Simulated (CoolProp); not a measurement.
Acetone at 298.15 K and 0.00637 MPa is compressed adiabatically to 0.0238 MPa with isentropic efficiency 0.75. Each further row changes one setting.

Values from CoolProp's reference Helmholtz-energy equation of state, Lemmon 2006. It is a short technical equation, of lower accuracy than the large ones.

```tsv
case	work (kJ/kg)	final temperature (K)	final density (kg/m³)
as stated	80.1	357.1	0.469
efficiency 1	60.1	343.4	0.489
efficiency 0.65	92.4	365.3	0.458
```
